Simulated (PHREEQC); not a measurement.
0.52 g of hydrous ferric oxide (600 m²/g; 0.2 weak and 0.005 strong sites per Fe, Dzombak-Morel constants, diffuse double layer) in 1 kg of water with 0.001 mol/kgw of an inert sodium salt, at 25 °C; the pH is set by adding NaOH or the inert anion's acid. Oxygen alone is held at its pressure in air (log pO2 = -0.68). No CO2 enters from the air. No solid was allowed to form.

Base run: PHREEQC, ion-association model, wateq4f.dat. Each further column changes one thing. The table gives surface charge σ (C/m²).

| pH | base | background salt from 0.001 to 0.0001 mol/kgw | oxide from 0.52 to 2.6 g/kgw | 0.0035 mol/kgw NaAsO2 added |
|---|---|---|---|---|
| 3 | 0.261 | 0.237 | 0.288 | 0.060 |
| 4.33 | 0.094 | 0.052 | 0.110 | 0.023 |
| 5 | 0.052 | 0.022 | 0.058 | 0.015 |
| 6.33 | 0.013 | 0.005 | 0.014 | 0.007 |
| 7.67 | 0.002 | 0.001 | 0.002 | 0.001 |
| 9 | -0.004 | -0.001 | -0.004 | -0.003 |
| 9.67 | -0.011 | -0.004 | -0.011 | -0.007 |
| 11 | -0.055 | -0.044 | -0.059 | -0.041 |

The oxide is taken as insoluble; below pH 4 it would dissolve.
